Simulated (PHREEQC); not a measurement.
Solution (25 °C): 10 mmol/kgw ZnCl2, 2.7 mmol/kgw NaCl and 100 mmol/kgw FeSO4. Closed to the air; pH follows from the charge balance.

All values are PHREEQC results (ion-association model, phreeqc.dat), not measurements.

Q: Give the saturation index SI = log(IAP/K) of Zn(OH)2(e) (Zn(OH)2), Melanterite (FeSO4:7H2O), before anything precipitates. Which could form?

A: Zn(OH)2(e) -2.87; Melanterite -1.41. All of them are undersaturated. (pH 5.77.)

A positive SI says that a solid can form, not how fast.
